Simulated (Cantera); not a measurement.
Feed: 1 mol CCl₄, held at 3200 K and 0.610 bar.

Equilibrium computed with Cantera from the NASA thermochemical tables; the gas is ideal and each condensed phase is pure. Candidate condensed phases: C; 14 gas species. The tables' values for CCl are old estimates; treat these amounts as uncertain. Rates play no part.

Base state: Cl 0.991, C₃ 0.00375, Cl₂ 0.00344, C 0.000494, C₂ 0.000397, C₂Cl₂ 0.000253, CCl 0.000170, C₅ 0.000121 (mole fractions); condensed: C(graphite).

Problem. What changes in the equilibrium state with this change: temperature from 3200 K to 3048.15 K?

Solution. 
```json
[
 {"species": "Cl", "before": "0.991", "after": "0.993"},
 {"species": "Cl₂", "before": "0.00344", "after": "0.00558"},
 {"species": "C₃", "before": "0.00375", "after": "0.000847"},
 {"species": "C₅", "before": "0.000121", "after": "1.79e-5"},
 {"species": "C₄", "before": "2.17e-5", "after": "3.28e-6"},
 {"species": "C₂", "before": "0.000397", "after": "8.69e-5"},
 {"species": "C(graphite), mol", "before": "0.944", "after": "0.985"}
]
```

Problem. What changes in the equilibrium state with this change: temperature from 3200 K to 3098.15 K?

Solution. 
```json
[
 {"species": "Cl", "before": "0.991", "after": "0.993"},
 {"species": "Cl₂", "before": "0.00344", "after": "0.00474"},
 {"species": "C₃", "before": "0.00375", "after": "0.00141"},
 {"species": "C₅", "before": "0.000121", "after": "3.43e-5"},
 {"species": "C₄", "before": "2.17e-5", "after": "6.24e-6"},
 {"species": "C(graphite), mol", "before": "0.944", "after": "0.978"}
]
```

Problem. What changes in the equilibrium state with this change: 0.22 mol HCl added?

Solution. 
```tsv
species	before	after
Cl	0.991	0.940
HCl	0	0.0469
H	0	0.00435
H₂	0	0.000146
C₂HCl	0	0.000139
C(graphite), mol	0.944	0.939
```
Further candidate phases: C₆H₆, C₇H₈, C₈H₁₈.
